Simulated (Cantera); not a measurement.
Input (Python, Cantera) and output of one run.

```python
import numpy as np
import cantera as ct

gas_names = """
    C CF CF2 CF3 CF4 CH CHF3 CH2 CH2F2 CH3 CH3F CH4 C2 C2F2 C2F4 C2H C2HF C2H2,acetylene C2H2,vinylidene
    C2H3,vinyl C2H4 C2H5 C2H6 C3 C3H3,propargyl C3H4,allene C3H4,propyne C3H4,cyclo- C3H5,allyl
    C3H6,propylene C3H6,cyclo- C3H7,n-propyl C3H7,i-propyl C3H8 C4 C4H2 C4H4,1,3-cyclo- C4H6,butadiene
    C4H6,2-butyne C4H6,cyclo- C4H8,1-butene C4H8,cis2-buten C4H8,tr2-butene C4H8,isobutene C4H8,cyclo-
    C4H9,n-butyl C4H9,i-butyl C4H9,s-butyl C4H9,t-butyl C4H10,isobutane C4H10,n-butane C5 C5H6,1,3cyclo-
    C5H8,cyclo- C5H10,1-pentene C5H10,cyclo- C5H11,pentyl C5H11,t-pentyl C5H12,n-pentane C5H12,i-pentane
    CH3C(CH3)2CH3 C6H2 C6H5,phenyl C6H6 C6H10,cyclo- C6H12,1-hexene C6H12,cyclo- C6H13,n-hexyl
    C7H7,benzyl C7H8 C7H14,1-heptene C7H15,n-heptyl C7H16,n-heptane C8H8,styrene C8H10,ethylbenz
    C8H16,1-octene C8H17,n-octyl C8H18,isooctane C8H18,n-octane C9H19,n-nonyl C10H8,naphthale
    C10H21,n-decyl C12H9,o-bipheny C12H10,bipheny F F2 H HF H2 H2F2 H3F3 H4F4 H5F5 H6F6 H7F7
""".split()
cond_names = """
    C(gr) C6H6(L) C7H8(L) C8H18(L),n-octa
""".split()


def load(file, names, dense=False):
    # The tables refer to 1 bar. Condensed volumes are neglected.
    table = {s.name: s for s in ct.Species.list_from_file(file)}
    out = []
    for n in names:
        d = dict(table[n].input_data)
        d["thermo"] = dict(d["thermo"], **{"reference-pressure": 1e5})
        if dense:
            d["equation-of-state"] = {"model": "constant-volume", "density": "1e6 g/cm^3"}
        out.append(ct.Species.from_dict(d))
    return out


gas = ct.Solution(thermo="ideal-gas", species=load("nasa_gas.yaml", gas_names))
cond = {s.name: ct.Solution(thermo="fixed-stoichiometry", species=[s], name=s.name)
        for s in load("nasa_condensed.yaml", cond_names, dense=True)}
atoms = {
    'c-C4F8': {'C': 4, 'F': 8},
    'CH4': {'C': 1, 'H': 4},
}
top_T = {'C(gr)': 4500}  # K; cautious upper limits of use, not melting points


def equilibrate(T, P, feed):
    n = {}
    for name, mol in feed.items():
        for a, k in atoms[name].items():
            n[a] = n.get(a, 0.0) + k * mol
    gas.TPX = T, P, n
    mass = sum(n.values()) * gas.mean_molecular_weight
    gas.equilibrate("TP")
    valid = [c for c in cond.values() if c.min_temp <= T <= top_T.get(c.name, c.max_temp)]
    mix = ct.Mixture([(gas, mass / gas.mean_molecular_weight)] + [(c, 0.0) for c in valid])
    mix.T, mix.P = T, P
    mix.equilibrate("TP", solver="vcs", rtol=1e-11, max_steps=5000)
    return mix


results = []
T = 2375  # K
P = 44000  # Pa
for m in [0.049, 0.064, 0.083, 0.11, 0.14, 0.18, 0.24, 0.31, 0.4, 0.52, 0.68, 0.89, 1.2]:
    feed = {'c-C4F8': 1, 'CH4': m}  # mol
    mix = equilibrate(T, P, feed)
    results.append((T, P, feed, dict(zip(mix.species_names, mix.species_moles))))

top = {s: max(r[3][s] / sum(r[3][g] for g in gas_names) for r in results) for s in gas_names}
cols = sorted((s for s in top if top[s] > 0.001), key=lambda s: -top[s])[:8]
seen = [c for c in cond_names if any(r[3].get(c, 0) > 1e-12 for r in results)]
print("log10 of partial pressures in bar; condensed amounts in mol")
print(f"{'n(CH4)':>10s}" + "".join(f"{s[:9]:>10s}" for s in cols + seen))
for T, P, feed, n in results:
    ng = sum(n[g] for g in gas_names)
    print(f"{feed['CH4']:10.4g}" + "".join(f"{np.log10(max(n[s] / ng * P / 1e5, 1e-99)):10.3f}" for s in cols)
          + "".join(f"{n.get(c, 0):10.4g}" for c in seen))
```

It prints:

```
log10 of partial pressures in bar; condensed amounts in mol
    n(CH4)        HF       CF4       CF2         F       CF3     C(gr)
     0.049    -1.456    -0.529    -1.088    -1.771    -2.010     1.878
     0.064    -1.348    -0.541    -1.094    -1.774    -2.019     1.907
     0.083    -1.245    -0.557    -1.102    -1.778    -2.031     1.944
      0.11    -1.137    -0.578    -1.112    -1.784    -2.047     1.997
      0.14    -1.047    -0.602    -1.124    -1.790    -2.065     2.056
      0.18    -0.957    -0.633    -1.140    -1.797    -2.088     2.135
      0.24    -0.859    -0.679    -1.163    -1.809    -2.122     2.253
      0.31    -0.778    -0.730    -1.189    -1.822    -2.161     2.392
       0.4    -0.702    -0.795    -1.221    -1.838    -2.210     2.573
      0.52    -0.630    -0.880    -1.263    -1.859    -2.273     2.814
      0.68    -0.564    -0.992    -1.320    -1.887    -2.358      3.14
      0.89    -0.505    -1.144    -1.395    -1.925    -2.471     3.573
       1.2    -0.447    -1.396    -1.521    -1.988    -2.660     4.222
```

Equilibrium computed with Cantera from the NASA thermochemical tables; the gas is ideal and each condensed phase is pure. The feed counts by its element totals alone. The tables' values for C2F4 are old estimates; treat these amounts as uncertain. Gases not in the tables: C2F6 and larger saturated fluorocarbons.
